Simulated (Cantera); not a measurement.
A Cantera script and what it prints.

```python
import numpy as np
import cantera as ct

gas_names = [...]  # 151 gases of nasa_gas.yaml made of C, H, N, O, Si
cond_names = """
    C(gr) C6H6(L) C7H8(L) C8H18(L),n-octa H2O(s) H2O(L) Si(cr) Si(L) SiC(b) SiO2(Lqz) SiO2(hqz) SiO2(L)
    Si2N2O(s) Si3N4(a)
""".split()


# ... load() reads the species with a 1 bar reference pressure and builds the phases ...
atoms = {
    'SiC': {'Si': 1, 'C': 1},
    'H2O': {'H': 2, 'O': 1},
    'N2': {'N': 2},
}
top_T = {'C(gr)': 4500, 'SiC(b)': 3050, 'Si2N2O(s)': 2100, 'Si3N4(a)': 2400}  # K; cautious upper limits of use, not melting points


# ... equilibrate(T, P, feed) seeds the gas with the atoms and calls Mixture.equilibrate('TP', solver="vcs", rtol=1e-11, max_steps=5000) ...
results = []
P = 6  # Pa
for T in [1248, 1298, 1348, 1398, 1448, 1498, 1548, 1598, 1648, 1698, 1748, 1798, 1848]:
    for m in [0.0026, 0.0041, 0.0066, 0.011, 0.017, 0.028, 0.045, 0.073, 0.12, 0.19]:
        feed = {'SiC': 1, 'H2O': m, 'N2': 260}  # mol
        mix = equilibrate(T, P, feed)
        results.append((T, P, feed, dict(zip(mix.species_names, mix.species_moles))))

for T, P, feed, n in results:
    print(f"{T:7g} {feed['H2O']:10.4g}  " + (" + ".join(c for c in cond_names if n.get(c, 0) > 1e-12) or "gas only"))
```

It prints:

```
   1248     0.0026  SiC(b) + Si3N4(a)
   1248     0.0041  SiC(b) + Si3N4(a)
   1248     0.0066  SiC(b) + Si3N4(a)
   1248      0.011  SiC(b) + Si2N2O(s) + Si3N4(a)
   1248      0.017  SiC(b) + Si2N2O(s)
   1248      0.028  SiC(b) + Si2N2O(s)
   1248      0.045  SiC(b) + Si2N2O(s)
   1248      0.073  SiC(b) + Si2N2O(s)
   1248       0.12  SiC(b) + Si2N2O(s)
   1248       0.19  SiC(b) + Si2N2O(s)
   1298     0.0026  SiC(b) + Si3N4(a)
   1298     0.0041  SiC(b) + Si3N4(a)
   1298     0.0066  SiC(b) + Si3N4(a)
   1298      0.011  SiC(b) + Si3N4(a)
   1298      0.017  SiC(b) + Si3N4(a)
   1298      0.028  SiC(b) + Si2N2O(s) + Si3N4(a)
   1298      0.045  SiC(b) + Si2N2O(s)
   1298      0.073  SiC(b) + Si2N2O(s)
   1298       0.12  SiC(b) + Si2N2O(s)
   1298       0.19  SiC(b) + Si2N2O(s)
   1348     0.0026  SiC(b) + Si3N4(a)
   1348     0.0041  SiC(b) + Si3N4(a)
   1348     0.0066  SiC(b) + Si3N4(a)
   1348      0.011  SiC(b) + Si3N4(a)
   1348      0.017  SiC(b) + Si3N4(a)
   1348      0.028  SiC(b) + Si3N4(a)
   1348      0.045  SiC(b) + Si3N4(a)
   1348      0.073  SiC(b) + Si2N2O(s)
   1348       0.12  SiC(b) + Si2N2O(s)
   1348       0.19  SiC(b) + Si2N2O(s)
   1398     0.0026  SiC(b)
   1398     0.0041  SiC(b)
   1398     0.0066  SiC(b)
   1398      0.011  SiC(b)
   1398      0.017  SiC(b)
   1398      0.028  SiC(b)
   1398      0.045  SiC(b)
   1398      0.073  SiC(b)
   1398       0.12  SiC(b)
   1398       0.19  SiC(b)
   1448     0.0026  SiC(b)
   1448     0.0041  SiC(b)
   1448     0.0066  SiC(b)
   1448      0.011  SiC(b)
   1448      0.017  SiC(b)
   1448      0.028  SiC(b)
   1448      0.045  SiC(b)
   1448      0.073  SiC(b)
   1448       0.12  SiC(b)
   1448       0.19  SiC(b)
   1498     0.0026  SiC(b)
   1498     0.0041  SiC(b)
   1498     0.0066  SiC(b)
   1498      0.011  SiC(b)
   1498      0.017  SiC(b)
   1498      0.028  SiC(b)
   1498      0.045  SiC(b)
   1498      0.073  SiC(b)
   1498       0.12  SiC(b)
   1498       0.19  SiC(b)
   1548     0.0026  SiC(b)
   1548     0.0041  SiC(b)
   1548     0.0066  SiC(b)
   1548      0.011  SiC(b)
   1548      0.017  SiC(b)
   1548      0.028  SiC(b)
   1548      0.045  SiC(b)
   1548      0.073  SiC(b)
   1548       0.12  SiC(b)
   1548       0.19  SiC(b)
   1598     0.0026  C(gr) + SiC(b)
   1598     0.0041  SiC(b)
   1598     0.0066  SiC(b)
   1598      0.011  SiC(b)
   1598      0.017  SiC(b)
   1598      0.028  SiC(b)
   1598      0.045  SiC(b)
   1598      0.073  SiC(b)
   1598       0.12  SiC(b)
   1598       0.19  SiC(b)
   1648     0.0026  C(gr) + SiC(b)
   1648     0.0041  C(gr) + SiC(b)
   1648     0.0066  C(gr) + SiC(b)
   1648      0.011  C(gr) + SiC(b)
   1648      0.017  SiC(b)
   1648      0.028  SiC(b)
   1648      0.045  SiC(b)
   1648      0.073  SiC(b)
   1648       0.12  SiC(b)
   1648       0.19  SiC(b)
   1698     0.0026  C(gr) + SiC(b)
   1698     0.0041  C(gr) + SiC(b)
   1698     0.0066  C(gr) + SiC(b)
   1698      0.011  C(gr) + SiC(b)
   1698      0.017  C(gr) + SiC(b)
   1698      0.028  C(gr) + SiC(b)
   1698      0.045  SiC(b)
   1698      0.073  SiC(b)
   1698       0.12  SiC(b)
   1698       0.19  SiC(b)
   1748     0.0026  C(gr) + SiC(b)
   1748     0.0041  C(gr) + SiC(b)
   1748     0.0066  C(gr) + SiC(b)
   1748      0.011  C(gr) + SiC(b)
   1748      0.017  C(gr) + SiC(b)
   1748      0.028  C(gr) + SiC(b)
   1748      0.045  C(gr) + SiC(b)
   1748      0.073  C(gr) + SiC(b)
   1748       0.12  SiC(b)
   1748       0.19  SiC(b)
   1798     0.0026  C(gr) + SiC(b)
   1798     0.0041  C(gr) + SiC(b)
   1798     0.0066  C(gr) + SiC(b)
   1798      0.011  C(gr) + SiC(b)
   1798      0.017  C(gr) + SiC(b)
   1798      0.028  C(gr) + SiC(b)
   1798      0.045  C(gr) + SiC(b)
   1798      0.073  C(gr) + SiC(b)
   1798       0.12  C(gr) + SiC(b)
   1798       0.19  C(gr) + SiC(b)
   1848     0.0026  C(gr) + SiC(b)
   1848     0.0041  C(gr) + SiC(b)
   1848     0.0066  C(gr) + SiC(b)
   1848      0.011  C(gr) + SiC(b)
   1848      0.017  C(gr) + SiC(b)
   1848      0.028  C(gr) + SiC(b)
   1848      0.045  C(gr) + SiC(b)
   1848      0.073  C(gr) + SiC(b)
   1848       0.12  C(gr) + SiC(b)
   1848       0.19  C(gr) + SiC(b)
```

Method: chemical equilibrium by Gibbs-energy minimisation in Cantera with the NASA 1993 tables (ideal gas, pure condensed phases). N2 is the only nitrogen source here; it is nearly inert below about 1500 K, so the nitride shown seldom forms there in practice. Mutual solubility and eutectic melting of coexisting phases are not modelled.
